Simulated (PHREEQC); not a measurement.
PHREEQC input (ion-association model, wateq4f.dat):

```
SOLUTION_MASTER_SPECIES
  An  An-  0  An  62.0  # stands for a non-complexing anion
SOLUTION_SPECIES
  An- = An-
    -log_k 0
    -gamma 3.0 0
PHASES
  Fix_H+
    H+ = H+
    -log_k 0
SOLUTION 1
  temp 25
  units mmol/kgw
  pH 7 charge
  Cl 0.062
  Zn 0.012
  Cd 0.019
  Na 1
  An 1
END
SELECTED_OUTPUT 1
  -reset false
  -pH true
  -pe true
  -ionic_strength true
  -water true
  -totals Cd Cl Na Zn
  -molalities Hfo_wOH Hfo_wOH2+ Hfo_wO- Hfo_sOH Hfo_sOH2+ Hfo_sO- Hfo_sOCd+ Hfo_wOCd+ Hfo_sOZn+ Hfo_wOZn+
  -saturation_indices Zn(OH)2-e Zn5(OH)8Cl2 Cd(OH)2 CdOHCl Halite
USER_PUNCH 1
  -headings sigma psi
  10 PUNCH EDL("sigma", "Hfo"), EDL("psi", "Hfo")
PRINT
  -reset false
USE solution 1
SURFACE 1
  Hfo_wOH 0.000651685 600 0.29
  Hfo_sOH 1.62921e-05
EQUILIBRIUM_PHASES 1
  Fix_H+ -3 HAn 10
    -force_equality true
  O2(g) -0.68 10
END
# ... the last block is repeated for the other 16 points of pH, with NaOH or the acid as the point needs
```

Selected output (columns that matter, 17 of 17 rows; pH added in front):

```
pH	mu	Cd	Na	Zn	m_Hfo_wOH	m_Hfo_wOH2+	m_Hfo_wO-	si_Zn(OH)2-e	si_Zn5(OH)8Cl2	si_Cd(OH)2	si_CdOHCl	si_Halite	sigma	psi
3	0.0023776	1.9e-05	0.001	1.2e-05	0.00019238	0.00045746	1.8533e-06	-10.512	-48.022	-12.467	-9.5685	-8.837	0.25898	0.23152
3.38	0.0017069	1.9e-05	0.001	1.2e-05	0.00029186	0.00035432	5.5074e-06	-9.7389	-44.911	-11.693	-9.1717	-8.8302	0.19827	0.22632
3.75	0.0014129	1.8999e-05	0.001	1.1999e-05	0.00036583	0.0002747	1.1161e-05	-8.9924	-41.915	-10.947	-8.7931	-8.8268	0.1498	0.21677
4.12	0.0012725	1.8998e-05	0.001	1.1995e-05	0.00041761	0.00021554	1.8536e-05	-8.2491	-38.937	-10.203	-8.4187	-8.825	0.11198	0.20452
4.5	0.0011994	1.8989e-05	0.001	1.1977e-05	0.00045281	0.00017148	2.7391e-05	-7.4879	-35.89	-9.4413	-8.0365	-8.8241	0.081921	0.18999
4.88	0.0011591	1.895e-05	0.001	1.1893e-05	0.00047466	0.00014021	3.6813e-05	-6.7299	-32.859	-8.6811	-7.656	-8.8235	0.058844	0.1739
5.25	0.0011343	1.8777e-05	0.001	1.1532e-05	0.00048714	0.00011874	4.5785e-05	-6.0027	-29.963	-7.9444	-7.2892	-8.8232	0.041809	0.15695
5.62	0.0011136	1.8096e-05	0.001	1.0243e-05	0.00049419	0.00010315	5.4239e-05	-5.3137	-27.258	-7.2199	-6.9345	-8.8229	0.029172	0.13904
6	0.0010898	1.6187e-05	0.001	7.4799e-06	0.00049797	9.0693e-05	6.2637e-05	-4.6899	-24.898	-6.5076	-6.602	-8.8225	0.019849	0.12006
6.38	0.0010677	1.3202e-05	0.001002	4.6335e-06	0.00049895	8.107e-05	7.0349e-05	-4.1379	-22.898	-5.8356	-6.3097	-8.8212	0.013286	0.10052
6.75	0.0010664	9.8899e-06	0.001021	2.5567e-06	0.0004972	7.3972e-05	7.6559e-05	-3.6576	-21.236	-5.2211	-6.0651	-8.8128	0.0088509	0.080894
7.12	0.0010635	5.605e-06	0.0010386	9.9621e-07	0.00049295	6.788e-05	8.201e-05	-3.3307	-20.341	-4.7279	-5.9417	-8.8052	0.005686	0.060993
7.5	0.0010614	1.8132e-06	0.0010523	2.4965e-07	0.00048882	6.3381e-05	8.6366e-05	-3.1831	-20.363	-4.4586	-6.0522	-8.7994	0.0032911	0.04006
7.88	0.001062	3.8556e-07	0.0010594	5.2657e-08	0.00048696	6.1016e-05	8.903e-05	-3.1371	-20.893	-4.3724	-6.346	-8.7964	0.0014032	0.018459
8.25	0.0010641	7.4795e-08	0.0010641	1.3287e-08	0.0004862	5.9594e-05	9.0871e-05	-3.1211	-21.553	-4.3481	-6.6917	-8.7945	-0.00021332	-0.0028625
8.62	0.001068	1.4259e-08	0.0010697	5.3902e-09	0.00048563	5.8312e-05	9.2652e-05	-3.1105	-22.24	-4.3359	-7.0496	-8.7923	-0.0018751	-0.024222
9	0.0010759	2.6658e-09	0.0010795	3.7583e-09	0.00048494	5.6796e-05	9.4853e-05	-3.0989	-22.942	-4.3239	-7.4176	-8.7885	-0.0039306	-0.046061
```

The oxide is taken as insoluble; below pH 4 it would dissolve.
